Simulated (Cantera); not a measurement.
Input: 1 mol Si, 2.7 mol HBr, equilibrated at 10.0 mbar.

Method: chemical equilibrium by Gibbs-energy minimisation in Cantera with the NASA 1993 tables (ideal gas, pure condensed phases). Candidate condensed phases: Br2, Si; 19 gas species. The numbers say what is thermodynamically allowed, not how fast it happens.

Task: What share of the Si ends up in condensed phases as a function of T (K), at 573, 673, 773, 873, 973, 1073, 1173, 1273, 1373, 1473, 1573, 1673, 1773?

Result: 
| T (K) | Si condensed (%) | as |
|---|---|---|
| 573 | 32.2 | Si(s) |
| 673 | 32.2 | Si(s) |
| 773 | 32.4 | Si(s) |
| 873 | 33.1 | Si(s) |
| 973 | 34.3 | Si(s) |
| 1073 | 34.6 | Si(s) |
| 1173 | 29.6 | Si(s) |
| 1273 | 16.6 | Si(s) |
| 1373 | 5.0 | Si(s) |
| 1473 | 0.4 | Si(s) |
| 1573 | 0.0 | - |
| 1673 | 0.0 | - |
| 1773 | 2.1 | Si(l) |
